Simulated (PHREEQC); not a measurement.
Solution (25 °C): 29 mmol/kgw HF, 23 mmol/kgw (CH3)4NF and 5.7 mmol/kgw H3PO4. Closed to the air; pH follows from the charge balance.

Equilibrium calculation in PHREEQC: ion-association model, phreeqc.dat.

Precipitation was switched off in this run.

Q: Order these F species by the share of F that they hold, largest first: HF, HF2-, F-.

A: HF (58 %), F- (34 %), HF2- (7.9 %)

The pH is 2.87 and the ionic strength 0.0245 mol/kgw. Species that the database lacks are ignored. (CH3)4N+ isn't in the database: it is added as a free cation with an ion size of 4 Å.
